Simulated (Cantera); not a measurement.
Feed: 1 mol Si, 0.3 mol CO2, 31 mol N2, at 1998.15 K and 1.30e-6 bar.

Method: chemical equilibrium by Gibbs-energy minimisation in Cantera with the NASA 1993 tables (ideal gas, pure condensed phases). Candidate condensed phases: C, Si, SiC, SiO2, Si2N2O, Si3N4; 34 gas species. Kinetics and transport are ignored.

Base state: N2 0.960, Si 0.0217, SiO 0.00929, CO 0.00929 (mole fractions); condensed: gas only.

### Question
What changes in the equilibrium state with this change: Si replaced by SiC?

### Answer
| species | before | after |
|---|---|---|
| N2 | 0.960 | 0.950 |
| Si | 0.0217 | 0.0294 |
| CO | 0.00929 | 0.0184 |
| SiO | 0.00929 | 2.81e-6 |
| SiC2 | <1e-9 | 0.00121 |
| C3 | <1e-9 | 2.04e-5 |
| Si2C | <1e-9 | 1.32e-5 |
| C(graphite), mol | 0 | 0.603 |
